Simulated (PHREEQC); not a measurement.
PHREEQC input (ion-association model, phreeqc.dat):

```
SOLUTION 1
  temp 25
  units mg/L
  pH 3.66
  pe 9.7
  Na 37.1
  K 1.55
  Ca 44.5
  Mg 20.3
  Cl 13.2
  S(6) 271 as SO4
  Pb 3.66
  Zn 1.04
  B 0.00923
  O(0) 1.88
END
```

Output (species under 1e-08 mol/kgw left out):

```
Initial solution 1.

-----------------------------Solution composition------------------------------

	Elements           Molality       Moles

	B                 8.542e-07   8.542e-07
	Ca                1.111e-03   1.111e-03
	Cl                3.725e-04   3.725e-04
	K                 3.966e-05   3.966e-05
	Mg                8.353e-04   8.353e-04
	Na                1.614e-03   1.614e-03
	O(0)              1.175e-04   1.175e-04
	Pb                1.767e-05   1.767e-05
	S(6)              2.822e-03   2.822e-03
	Zn                1.592e-05   1.592e-05

----------------------------Description of solution----------------------------

                                       pH  =   3.660
                                       pe  =   9.700
    Specific Conductance (µS/cm,  25°C)  = 681
                        Density (g/cm³)  =   0.99742
                               Volume (L)  =   1.00298
                        Activity of water  =   1.000
                 Ionic strength (mol/kgw)  =   9.190e-03
                       Mass of water (kg)  =   1.000e+00
                 Total alkalinity (eq/kg)  =  -2.774e-04
                       Temperature (°C)  =  25.00
                  Electrical balance (eq)  =  -1.261e-04
 Percent error, 100*(Cat-|An|)/(Cat+|An|)  =  -1.22
                               Iterations  =   4
                                  Total H  = 1.110127e+02
                                  Total O  = 5.551763e+01

---------------------------------Redox couples---------------------------------

	Redox couple             pe  Eh (volts)

	O(-2)/O(0)          16.8025      0.9940

----------------------------Distribution of species----------------------------

                                               Log       Log       Log    mole V
   Species          Molality    Activity  Molality  Activity     Gamma  cm³/mol

   H+              2.388e-04   2.188e-04    -3.622    -3.660    -0.038      0.00
   H2O             5.551e+01   9.999e-01     1.744    -0.000     0.000     18.07
B             8.542e-07
   H3BO3           8.542e-07   8.560e-07    -6.068    -6.068     0.001     39.23
Ca            1.111e-03
   Ca+2            9.281e-04   6.311e-04    -3.032    -3.200    -0.167    -17.94
   CaSO4           1.824e-04   1.828e-04    -3.739    -3.738     0.001      7.50
   CaHSO4+         2.903e-07   2.628e-07    -6.537    -6.580    -0.043     (0)
Cl            3.725e-04
   Cl-             3.724e-04   3.367e-04    -3.429    -3.473    -0.044     18.13
   PbCl+           1.077e-07   9.751e-08    -6.968    -7.011    -0.043      8.00
K             3.966e-05
   K+              3.921e-05   3.544e-05    -4.407    -4.451    -0.044      9.06
   KSO4-           4.464e-07   4.055e-07    -6.350    -6.392    -0.042     34.17
Mg            8.353e-04
   Mg+2            6.626e-04   4.533e-04    -3.179    -3.344    -0.165    -21.62
   MgSO4           1.727e-04   1.730e-04    -3.763    -3.762     0.001      5.84
Na            1.614e-03
   Na+             1.601e-03   1.452e-03    -2.796    -2.838    -0.043     -1.39
   NaSO4-          1.305e-05   1.185e-05    -4.885    -4.926    -0.042     14.29
O(0)          1.175e-04
   O2              5.877e-05   5.890e-05    -4.231    -4.230     0.001     30.40
Pb            1.767e-05
   Pb+2            1.083e-05   7.275e-06    -4.965    -5.138    -0.173    -15.34
   PbSO4           6.648e-06   6.662e-06    -5.177    -5.176     0.001     (0)
   PbCl+           1.077e-07   9.751e-08    -6.968    -7.011    -0.043      8.00
   Pb(SO4)2-2      8.476e-08   5.693e-08    -7.072    -7.245    -0.173     (0)
S(6)          2.822e-03
   SO4-2           2.405e-03   1.628e-03    -2.619    -2.788    -0.169     14.75
   CaSO4           1.824e-04   1.828e-04    -3.739    -3.738     0.001      7.50
   MgSO4           1.727e-04   1.730e-04    -3.763    -3.762     0.001      5.84
   HSO4-           3.826e-05   3.464e-05    -4.417    -4.460    -0.043     40.34
   NaSO4-          1.305e-05   1.185e-05    -4.885    -4.926    -0.042     14.29
   PbSO4           6.648e-06   6.662e-06    -5.177    -5.176     0.001     (0)
   ZnSO4           3.251e-06   3.258e-06    -5.488    -5.487     0.001     21.71
   KSO4-           4.464e-07   4.055e-07    -6.350    -6.392    -0.042     34.17
   CaHSO4+         2.903e-07   2.628e-07    -6.537    -6.580    -0.043     (0)
   Pb(SO4)2-2      8.476e-08   5.693e-08    -7.072    -7.245    -0.173     (0)
   Zn(SO4)2-2      6.419e-08   4.312e-08    -7.193    -7.365    -0.173    -12.83
Zn            1.592e-05
   Zn+2            1.259e-05   8.534e-06    -4.900    -5.069    -0.169    -25.16
   ZnSO4           3.251e-06   3.258e-06    -5.488    -5.487     0.001     21.71
   Zn(SO4)2-2      6.419e-08   4.312e-08    -7.193    -7.365    -0.173    -12.83

------------------------------Saturation indices-------------------------------

  Phase               SI** log IAP   log K(298 K,   1 atm)

  Anglesite        -0.14     -7.93   -7.79  PbSO4
  Gypsum           -1.41     -5.99   -4.58  CaSO4:2H2O
  H2(g)           -26.77    -29.87   -3.10  H2
  H2O(g)           -1.50     -0.00    1.50  H2O
  Halite           -7.88     -6.31    1.57  NaCl
  O2(g)            -1.34     -4.23   -2.89  O2
  Pb(OH)2          -5.97      2.18    8.15  Pb(OH)2
  Sylvite          -8.82     -7.92    0.90  KCl
  Zn(OH)2(e)       -9.25      2.25   11.50  Zn(OH)2

**For a gas, SI = log10(fugacity). Fugacity = pressure * phi / 1 atm.
  For ideal gases, phi = 1.
```

Precipitation was switched off in this run. Rows of some solids may be left out of the saturation table.
